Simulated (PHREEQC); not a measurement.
Part of a PHREEQC output (ion-association model, phreeqc.dat) (species under 1e-09 mol/kgw left out):

```
Initial solution 1.

-----------------------------Solution composition------------------------------

	Elements           Molality       Moles

	Cl                8.100e-02   8.100e-02
	Mg                3.400e-02   3.400e-02
	Na                1.940e-02   1.940e-02
	S(6)              3.200e-03   3.200e-03

----------------------------Description of solution----------------------------

                                       pH  =   6.629      Charge balance
                                       pe  =   4.000
    Specific Conductance (µS/cm,  25°C)  = 8381
                        Density (g/cm³)  =   1.00067
                               Volume (L)  =   1.00378
                        Activity of water  =   0.998
                 Ionic strength (mol/kgw)  =   1.181e-01
                       Mass of water (kg)  =   1.000e+00
                 Total alkalinity (eq/kg)  =   9.695e-18
                       Temperature (°C)  =  25.00
                  Electrical balance (eq)  =  -7.069e-16
 Percent error, 100*(Cat-|An|)/(Cat+|An|)  =  -0.00
                               Iterations  =   5
                                  Total H  = 1.110124e+02
                                  Total O  = 5.551902e+01

----------------------------Distribution of species----------------------------

                                               Log       Log       Log    mole V
   Species          Molality    Activity  Molality  Activity     Gamma  cm³/mol

   H+              2.871e-07   2.350e-07    -6.542    -6.629    -0.087      0.00
   OH-             5.739e-08   4.298e-08    -7.241    -7.367    -0.126     -3.69
   H2O             5.551e+01   9.977e-01     1.744    -0.001     0.000     18.07
Cl            8.100e-02
   Cl-             8.100e-02   6.112e-02    -1.092    -1.214    -0.122     18.36
Mg            3.400e-02
   Mg+2            3.241e-02   1.264e-02    -1.489    -1.898    -0.409    -21.09
   MgSO4           1.586e-03   1.630e-03    -2.800    -2.788     0.012      5.84
   MgOH+           2.459e-07   1.949e-07    -6.609    -6.710    -0.101     (0)
Na            1.940e-02
   Na+             1.935e-02   1.501e-02    -1.713    -1.824    -0.110     -1.06
   NaSO4-          5.316e-05   4.137e-05    -4.274    -4.383    -0.109     16.57
S(6)          3.200e-03
   MgSO4           1.586e-03   1.630e-03    -2.800    -2.788     0.012      5.84
   SO4-2           1.561e-03   5.500e-04    -2.807    -3.260    -0.453     15.69
   NaSO4-          5.316e-05   4.137e-05    -4.274    -4.383    -0.109     16.57
   HSO4-           1.628e-08   1.257e-08    -7.788    -7.901    -0.112     40.56

------------------------------Saturation indices-------------------------------

  Phase               SI** log IAP   log K(298 K,   1 atm)

  H2(g)           -21.31    -24.41   -3.10  H2
  H2O(g)           -1.50     -0.00    1.50  H2O
  Halite           -4.61     -3.04    1.57  NaCl
  O2(g)           -40.67    -43.57   -2.89  O2

**For a gas, SI = log10(fugacity). Fugacity = pressure * phi / 1 atm.
  For ideal gases, phi = 1.
```

Problem. What share of the S does its main species hold, and what mean charge does dissolved S carry?

Solution. MgSO4 holds 50 % of the S; over all its species the charge per S is -0.99.

No solid was allowed to form. Rows of some solids may be left out of the saturation table. The pe isn't typed and stays at its default of 4, so the indices of metals, sulfur and redox gases mean little.
